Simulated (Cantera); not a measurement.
A freely propagating, adiabatic, planar premixed flame of 6.48 % CH₄, 19.6 % O₂, 73.9 % N₂, equivalence ratio 0.66, unburnt at 400 K and 1.00 atm; mixture-averaged transport, grid criteria slope 0.08 and curve 0.16, no radiation.

Cantera simulation using GRI-Mech 3.0 (53 species, 325 reactions); the numbers are that mechanism's predictions, not measurements. Burning velocities carry a grid error of a few per cent, more on coarse grids.

x: mole fraction of selected species; z is measured from the peak of heat release.

```tsv
z (mm)	T (K)	u (m/s)	x CH₄	x O₂	x NO	x H	x CH₂O	x H₂O₂
-1.83	400	0.299	0.0648	0.196	<1e-8	<1e-8	1.29e-7	4.27e-8
-1.22	405	0.303	0.0644	0.196	<1e-8	<1e-8	…	…
-0.917	420	0.314	0.0635	0.195	<1e-8	<1e-8	1.44e-5	2.42e-6
-0.611	499	0.375	0.0591	0.189	2.48e-8	<1e-8	0.000108	1.16e-5
-0.306	855	0.646	0.0399	0.160	3.73e-7	9.25e-6	0.000649	3.28e-5
-0.153	1187	0.900	0.0215	0.128	8.91e-7	0.000128	0.000783	2.42e-5
0	1506	1.14	0.00453	0.0939	1.61e-6	0.000789	0.000382	1.89e-6
0.153	1638	1.24	0.000222	0.0770	2.44e-6	0.00136	3.25e-5	6.31e-7
0.306	1692	1.27	6.21e-6	0.0721	3.09e-6	0.00130	1.04e-6	5.14e-7
0.611	1753	1.32	1.05e-8	0.0689	3.97e-6	0.000809	<1e-8	3.52e-7
1.22	1804	1.35	<1e-8	0.0674	…	…	<1e-8	…
2.45	1832	1.37	<1e-8	0.0670	5.61e-6	5.95e-5	<1e-8	1.04e-7
4.89	1843	1.38	<1e-8	0.0669	6.06e-6	1.12e-5	<1e-8	5.31e-8
```

Question: Fill in the missing entries.

Answer: 
- -1.22, x CH₂O: 2.82e-6
- -1.22, x H₂O₂: 6.09e-7
- 1.22, x NO: 4.88e-6
- 1.22, x H: 0.000285
- 1.22, x H₂O₂: 2.05e-7
